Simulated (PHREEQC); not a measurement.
0.1 mol of Celestite (SrSO4) is brought to equilibrium with 1 kg of water holding 0.01 mol NaCl, at 45 °C, the pH being set by adding NaOH or HCl. Oxygen alone is held at its pressure in air (log pO2 = -0.68). No CO2 enters from the air. The run lets Celestite, Mirabilite precipitate or redissolve, and no other solid.

Model: ion-association model, wateq4f.dat, run in PHREEQC.

| pH | dissolved Sr (mol/kgw) | dissolved S (mol/kgw) | HSO4- (mol/kgw) |
|---|---|---|---|
| 3 | 0.000807 | 0.000807 | 7.20e-5 |
| 3.5 | 0.000773 | 0.000773 | (withheld) |
| 4 | 0.000762 | 0.000762 | (withheld) |
| 4.5 | 0.000759 | 0.000759 | 2.38e-6 |
| 5 | 0.000758 | 0.000758 | 7.53e-7 |
| 5.5 | 0.000757 | 0.000757 | 2.38e-7 |
| 6 | 0.000757 | 0.000757 | (withheld) |
| 6.5 | 0.000757 | 0.000757 | (withheld) |
| 7 | 0.000757 | 0.000757 | (withheld) |
| 7.5 | 0.000757 | 0.000757 | 2.38e-9 |
| 8 | 0.000757 | 0.000757 | 7.53e-10 |
| 8.5 | 0.000757 | 0.000757 | (withheld) |
| 9 | 0.000758 | 0.000758 | (withheld) |
| 9.5 | 0.000759 | 0.000759 | 2.38e-11 |
| 10 | 0.000763 | 0.000763 | 7.54e-12 |
| 10.5 | 0.000774 | 0.000774 | 2.39e-12 |
| 11 | 0.000809 | 0.000809 | 7.61e-13 |

Q: What belongs in the gaps?

A: 
- 3.5, HSO4- (mol/kgw): 2.35e-5
- 4, HSO4- (mol/kgw): 7.49e-6
- 6, HSO4- (mol/kgw): 7.53e-8
- 6.5, HSO4- (mol/kgw): 2.38e-8
- 7, HSO4- (mol/kgw): 7.53e-9
- 8.5, HSO4- (mol/kgw): 2.38e-10
- 9, HSO4- (mol/kgw): 7.53e-11

Species that the database lacks are ignored. At this temperature some constants are extrapolated from 25 °C, and those without enthalpy data are left unchanged.
